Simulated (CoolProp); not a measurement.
A single-stage vapour-compression cycle with the fluid: evaporating at 304.15 K (dew point), condensing at 332.15 K (bubble point), superheat 0 K, subcooling 8 K, compressor efficiency 0.85, no pressure losses. The same conditions are run with several fluids, on thermodynamics alone (safety and materials aside).

Values from CoolProp's reference Helmholtz-energy equation of state of each fluid (R410A: Lemmon 2003; carbonyl sulfide: Lemmon 2006; R21: Platzer 1990; isobutane: Bücker 2006; 1-butene: Lemmon 2005; R236EA: Rui 2013). The equations of Platzer and Polt are older, rougher fits. Blends and air are pseudo-pure fits.

Task: Rank R410A, carbonyl sulfide, R21, isobutane, 1-butene, R236EA by cooling COP, highest first.

Result: R21 (8.78), 1-butene (8.58), R236EA (8.49), isobutane (8.43), carbonyl sulfide (8.08), R410A (7.26)

| fluid | pressure ratio | discharge temperature (K) | refrigerating effect (kJ/kg) | volumetric capacity (kJ/m³) |
|---|---|---|---|---|
| R410A | 1.95 | 345.5 | 140 | 11000 |
| carbonyl sulfide | 1.84 | 353.0 | 209 | 9020 |
| R21 | 2.28 | 347.4 | 205 | 1980 |
| isobutane | 2.04 | 332.2 | 271 | 2920 |
| 1-butene | 2.09 | 333.5 | 306 | 2670 |
| R236EA | 2.32 | 332.1 | 127 | 2100 |

The compression ends wet for: isobutane; R236EA.
